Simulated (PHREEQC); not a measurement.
Predominance of Fe at 10 °C: total Fe 0.0004 mol/kgw, in an inert sodium salt; pH is set by adding NaOH or an inert acid, and the ionic strength runs from 0.10 to 0.23 mol/kgw over the map. No CO2 enters from the air. The second axis is pe, inside the stability field of water, with full redox equilibrium. Only these solids could form: Goethite, Magnetite.  Each point names the form that holds most of the Fe.

All values are PHREEQC results (ion-association model, wateq4f.dat), not measurements.

### Question
At pe = 9, how does the predominant form change with pH (grid from 1 to 12, step 1)?

### Answer
Fe+2 at pH 1 to 2; Goethite (solid) at pH 3 to 12.

### Question
At pe = 5, how does the predominant form change with pH (grid from 1 to 13, step 1)?

### Answer
Fe+2 at pH 1 to 4; Goethite (solid) at pH 5 to 13.

Phases and species missing from the database can't appear, and slow reactions may keep a real system off this map. Constants without temperature data keep their 25 °C values here. Solid Fe(OH)2 and iron metal are not in the database.
